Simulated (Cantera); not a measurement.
Input (Python, Cantera) and output of one run.

```python
import numpy as np
import cantera as ct

gas_names = """
    C CF CF2 CF3 CF4 CH CHF3 CH2 CH2F2 CH3 CH3F CH4 C2 C2F2 C2F4 C2H C2HF C2H2,acetylene C2H2,vinylidene
    C2H3,vinyl C2H4 C2H5 C2H6 C3 C3H3,propargyl C3H4,allene C3H4,propyne C3H4,cyclo- C3H5,allyl
    C3H6,propylene C3H6,cyclo- C3H7,n-propyl C3H7,i-propyl C3H8 C4 C4H2 C4H4,1,3-cyclo- C4H6,butadiene
    C4H6,2-butyne C4H6,cyclo- C4H8,1-butene C4H8,cis2-buten C4H8,tr2-butene C4H8,isobutene C4H8,cyclo-
    C4H9,n-butyl C4H9,i-butyl C4H9,s-butyl C4H9,t-butyl C4H10,isobutane C4H10,n-butane C5 C5H6,1,3cyclo-
    C5H8,cyclo- C5H10,1-pentene C5H10,cyclo- C5H11,pentyl C5H11,t-pentyl C5H12,n-pentane C5H12,i-pentane
    CH3C(CH3)2CH3 C6H2 C6H5,phenyl C6H6 C6H10,cyclo- C6H12,1-hexene C6H12,cyclo- C6H13,n-hexyl
    C7H7,benzyl C7H8 C7H14,1-heptene C7H15,n-heptyl C7H16,n-heptane C8H8,styrene C8H10,ethylbenz
    C8H16,1-octene C8H17,n-octyl C8H18,isooctane C8H18,n-octane C9H19,n-nonyl C10H8,naphthale
    C10H21,n-decyl C12H9,o-bipheny C12H10,bipheny F F2 H HF H2 H2F2 H3F3 H4F4 H5F5 H6F6 H7F7
""".split()
cond_names = """
    C(gr) C6H6(L) C7H8(L) C8H18(L),n-octa
""".split()


def load(file, names, dense=False):
    # The tables refer to 1 bar. Condensed volumes are neglected.
    table = {s.name: s for s in ct.Species.list_from_file(file)}
    out = []
    for n in names:
        d = dict(table[n].input_data)
        d["thermo"] = dict(d["thermo"], **{"reference-pressure": 1e5})
        if dense:
            d["equation-of-state"] = {"model": "constant-volume", "density": "1e6 g/cm^3"}
        out.append(ct.Species.from_dict(d))
    return out


gas = ct.Solution(thermo="ideal-gas", species=load("nasa_gas.yaml", gas_names))
cond = {s.name: ct.Solution(thermo="fixed-stoichiometry", species=[s], name=s.name)
        for s in load("nasa_condensed.yaml", cond_names, dense=True)}
atoms = {
    'CH2F2': {'C': 1, 'H': 2, 'F': 2},
    'F2': {'F': 2},
}
top_T = {'C(gr)': 4500}  # K; cautious upper limits of use, not melting points


def equilibrate(T, P, feed):
    n = {}
    for name, mol in feed.items():
        for a, k in atoms[name].items():
            n[a] = n.get(a, 0.0) + k * mol
    gas.TPX = T, P, n
    mass = sum(n.values()) * gas.mean_molecular_weight
    gas.equilibrate("TP")
    valid = [c for c in cond.values() if c.min_temp <= T <= top_T.get(c.name, c.max_temp)]
    mix = ct.Mixture([(gas, mass / gas.mean_molecular_weight)] + [(c, 0.0) for c in valid])
    mix.T, mix.P = T, P
    mix.equilibrate("TP", solver="vcs", rtol=1e-11, max_steps=5000)
    return mix


results = []
feed = {'CH2F2': 1, 'F2': 1.2}  # mol
P = 2.5  # Pa
for T in [1923, 2123, 2323, 2523, 2723, 2923, 3123, 3323, 3523]:
    mix = equilibrate(T, P, feed)
    results.append((T, P, feed, dict(zip(mix.species_names, mix.species_moles))))

top = {s: max(r[3][s] / sum(r[3][g] for g in gas_names) for r in results) for s in gas_names}
cols = sorted((s for s in top if top[s] > 0.001), key=lambda s: -top[s])[:7]
seen = [c for c in cond_names if any(r[3].get(c, 0) > 1e-12 for r in results)]
print("log10 of partial pressures in bar; condensed amounts in mol")
print(f"{'T/K':>10s}" + "".join(f"{s[:9]:>10s}" for s in cols + seen))
for T, P, feed, n in results:
    ng = sum(n[g] for g in gas_names)
    print(f"{T:10.4g}" + "".join(f"{np.log10(max(n[s] / ng * P / 1e5, 1e-99)):10.3f}" for s in cols)
          + "".join(f"{n.get(c, 0):10.4g}" for c in seen))
```

Result:

```
log10 of partial pressures in bar; condensed amounts in mol
       T/K         F        HF         H         C       CF2        C3        CF     C(gr)
      1923    -4.993    -4.902    -9.488   -11.266    -5.671   -11.415    -7.499    0.6305
      2123    -4.889    -4.938    -8.121    -9.433    -6.379    -9.320    -6.974    0.9089
      2323    -4.875    -4.951    -6.897    -7.917    -7.118    -7.594    -6.617    0.9274
      2523    -4.881    -5.038    -5.923    -6.643    -7.776    -6.150    -6.337    0.4258
      2723    -4.852    -5.366    -5.378    -5.949    -8.665    -6.099    -6.458         0
      2923    -4.834    -5.961    -5.212    -5.583    -9.679    -6.756    -6.803         0
      3123    -4.830    -6.607    -5.180    -5.488   -10.812    -8.002    -7.341         0
      3323    -4.828    -7.199    -5.173    -5.475   -11.885    -9.311    -7.888         0
      3523    -4.828    -7.729    -5.171    -5.472   -12.848   -10.500    -8.383         0
```

Cantera equilibrium calculation (NASA polynomials, part measured and part estimated; ideal gas, pure solids and liquids). Gases not in the tables: C2F6 and larger saturated fluorocarbons.
